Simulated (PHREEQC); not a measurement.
4.5 g of hydrous ferric oxide (600 m²/g; 0.2 weak and 0.005 strong sites per Fe, Dzombak-Morel constants, diffuse double layer) in 1 kg of water with 0.05 mol/kgw of an inert sodium salt and 0.011 mmol/kgw NaH2PO4 and 0.027 mmol/kgw CdCl2, at 25 °C; the pH is set by adding NaOH or the inert anion's acid. Oxygen is held at 0.21 atm. The system is closed to CO2. Precipitation was switched off in this run.

Computed with PHREEQC (ion-association model, wateq4f.dat).

```json
[
 {"pH": "3", "P sorbed (%)": "100.0", "Cd sorbed (%)": "0.0", "surface charge σ (C/m²)": "0.358", "surface potential ψ (mV)": "167"},
 {"pH": "3.5", "P sorbed (%)": "100.0", "Cd sorbed (%)": "0.0", "surface charge σ (C/m²)": "0.337", "surface potential ψ (mV)": "164"},
 {"pH": "4", "P sorbed (%)": "100.0", "Cd sorbed (%)": "0.1", "surface charge σ (C/m²)": "0.297", "surface potential ψ (mV)": "158"},
 {"pH": "4.5", "P sorbed (%)": "100.0", "Cd sorbed (%)": "1.1", "surface charge σ (C/m²)": "0.241", "surface potential ψ (mV)": "148"},
 {"pH": "5", "P sorbed (%)": "100.0", "Cd sorbed (%)": "8.0", "surface charge σ (C/m²)": "0.183", "surface potential ψ (mV)": "134"},
 {"pH": "5.5", "P sorbed (%)": "100.0", "Cd sorbed (%)": "38.7", "surface charge σ (C/m²)": "0.131", "surface potential ψ (mV)": "118"},
 {"pH": "6", "P sorbed (%)": "100.0", "Cd sorbed (%)": "81.8", "surface charge σ (C/m²)": "0.090", "surface potential ψ (mV)": "99"},
 {"pH": "6.5", "P sorbed (%)": "100.0", "Cd sorbed (%)": "97.1", "surface charge σ (C/m²)": "0.058", "surface potential ψ (mV)": "78"},
 {"pH": "7", "P sorbed (%)": "100.0", "Cd sorbed (%)": "99.6", "surface charge σ (C/m²)": "0.034", "surface potential ψ (mV)": "56"},
 {"pH": "7.5", "P sorbed (%)": "100.0", "Cd sorbed (%)": "100.0", "surface charge σ (C/m²)": "0.017", "surface potential ψ (mV)": "31"},
 {"pH": "8", "P sorbed (%)": "99.9", "Cd sorbed (%)": "100.0", "surface charge σ (C/m²)": "0.003", "surface potential ψ (mV)": "6"},
 {"pH": "8.5", "P sorbed (%)": "99.6", "Cd sorbed (%)": "100.0", "surface charge σ (C/m²)": "-0.010", "surface potential ψ (mV)": "-20"},
 {"pH": "9", "P sorbed (%)": "96.9", "Cd sorbed (%)": "100.0", "surface charge σ (C/m²)": "-0.026", "surface potential ψ (mV)": "-45"}
]
```

Complexes and solids missing from the database can't appear. H3PO4, which wateq4f.dat lacks, is added to it with the constant of phreeqc.dat. The database has no phosphate complexes of Cd. The oxide is taken as insoluble; below pH 4 it would dissolve.
